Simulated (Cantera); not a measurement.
Reactions in the system N-Nb-O

Standard-state values (1 bar) from the NASA 1993 polynomials, evaluated with Cantera. Values are per mole of reaction as written; species without (g) are pure solids or liquids, kept so even where they would boil at 1 bar. NbO: taken at fixed stoichiometry.

4 NbO + N₂(g) ⇌ 4 Nb + 2 NO₂(g)

```tsv
T (K)	ΔH° (kJ)	ΔS° (J/K)	ΔG° (kJ)	log10 K
1398	1723.1	217.1	1419.6	-53.04
1423	1722.5	216.6	1414.2	-51.91
1448	1721.8	216.2	1408.8	-50.82
1473	1721.2	215.8	1403.4	-49.76
1498	1720.5	215.3	1398.0	-48.75
1523	1719.9	214.9	1392.6	-47.76
1548	1719.2	214.4	1387.2	-46.81
```
